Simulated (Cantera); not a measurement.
# Silicon etching in halogen gases: Si + HBr

Feed: 1 mol Si, 1 mol HBr, at 75.0 Torr.

These are equilibrium values from Cantera (NASA tables, ideal gas, pure condensed phases), not measurements of a reactor. Candidate condensed phases: Br2, Si; 19 gas species. The tables' values for SiBr3 are old estimates; treat these amounts as uncertain. The numbers say what is thermodynamically allowed, not how fast it happens.

```csv
T (K),x H2,x SiBr4,x HBr,x SiBr2,x SiHBr3,x SiBr3,n Si(s)
550,0.663,0.326,7.12e-5,9.79e-10,0.0113,4.86e-8,0.748
600,0.662,0.325,0.000237,1.61e-8,0.0126,3.53e-7,0.748
650,0.661,0.324,0.000653,1.71e-7,0.0138,1.88e-6,0.747
700,0.660,0.323,0.00155,1.28e-6,0.0149,7.87e-6,0.747
750,0.659,0.322,0.00327,7.34e-6,0.0159,2.71e-5,0.748
800,0.657,0.320,0.00626,3.36e-5,0.0167,7.98e-5,0.748
850,0.653,0.318,0.0111,0.000128,0.0174,0.000206,0.749
900,0.648,0.314,0.0183,0.000418,0.0179,0.000476,0.750
950,0.641,0.310,0.0285,0.00120,0.0183,0.00100,0.751
1000,0.631,0.303,0.0423,0.00307,0.0184,0.00194,0.753
1050,0.617,0.293,0.0600,0.00712,0.0183,0.00350,0.754
1100,0.600,0.279,0.0816,0.0151,0.0179,0.00588,0.755
1150,0.578,0.259,0.107,0.0295,0.0170,0.00921,0.754
1200,0.552,0.231,0.134,0.0533,0.0156,0.0135,0.749
```
x: gas mole fraction; n: condensed amount in mol.

From 550 K to 1200 K the condensed part is Si(s). The main Si-bearing gas is SiBr4 throughout.
